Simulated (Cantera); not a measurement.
Predominance diagram of Mg at 1150 K against the partial pressures of O2 and Cl2 (log10, bar). Source: NASA polynomial tables (part measured, part estimated), evaluated in Cantera. Candidates: Mg(l), MgCl2(l), MgO(s). Only these pure phases compete in this equilibrium. Not in the tables: oxide halides.

```
log p(Cl2) \ log p(O2)
        columns: -30, -28.3, -26.7, -25, -23.3, -21.7, -20, -18.3, -16.7, -15, -13.3, -11.7, -10, -8.3, -6.7, -5, -3.3, -1.7, 0
      1  A A A A A A A A A A A A A A A A A A A
   -2.1  A A A A A A A A A A A A A A A B B B B
   -5.2  A A A A A A A A A A A A B B B B B B B
   -8.2  A A A A A A A A B B B B B B B B B B B
  -11.3  A A A A B B B B B B B B B B B B B B B
  -14.4  A B B B B B B B B B B B B B B B B B B
  -17.5  B B B B B B B B B B B B B B B B B B B
  -20.6  B B B B B B B B B B B B B B B B B B B
  -23.7  B B B B B B B B B B B B B B B B B B B
  -26.8  B B B B B B B B B B B B B B B B B B B
  -29.8  B B B B B B B B B B B B B B B B B B B
  -32.9  B B B B B B B B B B B B B B B B B B B
    -36  B B B B B B B B B B B B B B B B B B B
```

A: MgCl2(l); B: MgO(s).
